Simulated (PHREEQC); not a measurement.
Predominance of As at 10 °C: total As 2e-06 mol/kgw, C(4) 0.01, in an inert sodium salt; pH is set by adding NaOH or an inert acid, and the ionic strength runs from 0.13 to 0.26 mol/kgw over the map. No CO2 enters from the air. The second axis is pe, inside the stability field of water, with full redox equilibrium; C(-4) is shut off. Solids allowed: Arsenolite, As_native. Others were left out.  Each point names the form that holds most of the As.

Computed with PHREEQC (ion-association model, wateq4f.dat).

Task: Which form predominates at each of these points? (1) pH 6, pe -1 (Eh -0.06 V); (2) pH 13, pe -1 (Eh -0.06 V); (3) pH 4, pe 8 (Eh 0.45 V); (4) pH 4, pe 15.5 (Eh 0.87 V); (5) pH 1, pe 3.5 (Eh 0.20 V); (6) pH 9, pe 11 (Eh 0.62 V).

Result: (1) H3AsO3 (aq); (2) AsO4-3; (3) H2AsO4-; (4) H2AsO4-; (5) H3AsO3 (aq); (6) HAsO4-2.

Phases and species missing from the database can't appear, and slow reactions may keep a real system off this map. At this temperature some constants are extrapolated from 25 °C, and those without enthalpy data are left unchanged.
